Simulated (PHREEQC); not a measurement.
A solution holds 0.17 mol CuSO4 and 0.00055 mol Na2SO4 per kg of water, at 25 °C. Closed to the air; pH follows from the charge balance.

The numbers come from PHREEQC with the ion-association model, wateq4f.dat.

**Question.** Give the saturation index SI = log(IAP/K) of Brochantite (Cu4(OH)6SO4), Chalcanthite (CuSO4:5H2O), Tenorite (CuO), Antlerite (Cu3(OH)4SO4), before anything precipitates. Which could form?

**Answer.** Brochantite +3.14; Chalcanthite -0.70; Tenorite -0.35; Antlerite +2.92. Supersaturated: Brochantite, Antlerite. (pH 4.46.)

A positive SI says that a solid can form, not how fast.
